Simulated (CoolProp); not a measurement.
A single-stage vapour-compression cycle with the fluid: evaporating at 239.15 K (dew point), condensing at 287.15 K (bubble point), superheat 2 K, subcooling 8 K, compressor efficiency 0.7, no pressure losses. The same conditions are run with several fluids, on thermodynamics alone (safety and materials aside).

Model: reference Helmholtz-energy equation of state of each fluid (R507A: Lemmon 2003; R1123: Akasaka 2020; n-butane: Bücker 2006; R1336mzz(E): Akasaka 2023; dimethyl ether: Wu 2011; R1234ze(E): Thol 2016), in CoolProp. Blends and air are pseudo-pure fits.

```json
[
 {"fluid": "R507A", "cooling COP": "2.90", "pressure ratio": "[?]", "discharge temperature (K)": "309.7", "refrigerating effect (kJ/kg)": "[?]", "volumetric capacity (kJ/m³)": "1300"},
 {"fluid": "R1123", "cooling COP": "[?]", "pressure ratio": "[?]", "discharge temperature (K)": "[?]", "refrigerating effect (kJ/kg)": "149", "volumetric capacity (kJ/m³)": "2290"},
 {"fluid": "n-butane", "cooling COP": "3.09", "pressure ratio": "7.39", "discharge temperature (K)": "310.2", "refrigerating effect (kJ/kg)": "326", "volumetric capacity (kJ/m³)": "221"},
 {"fluid": "R1336mzz(E)", "cooling COP": "2.98", "pressure ratio": "10.2", "discharge temperature (K)": "298.9", "refrigerating effect (kJ/kg)": "127", "volumetric capacity (kJ/m³)": "134"},
 {"fluid": "dimethyl ether", "cooling COP": "3.08", "pressure ratio": "6.36", "discharge temperature (K)": "335.1", "refrigerating effect (kJ/kg)": "387", "volumetric capacity (kJ/m³)": "609"},
 {"fluid": "R1234ze(E)", "cooling COP": "3.01", "pressure ratio": "[?]", "discharge temperature (K)": "[?]", "refrigerating effect (kJ/kg)": "154", "volumetric capacity (kJ/m³)": "[?]"}
]
```

Problem. Fill in the missing entries.

Solution. 
- R507A, pressure ratio: 5.27
- R507A, refrigerating effect (kJ/kg): 137
- R1123, cooling COP: 2.85
- R1123, pressure ratio: 4.66
- R1123, discharge temperature (K): 319.1
- R1234ze(E), pressure ratio: 7.03
- R1234ze(E), discharge temperature (K): 307.7
- R1234ze(E), volumetric capacity (kJ/m³): 450
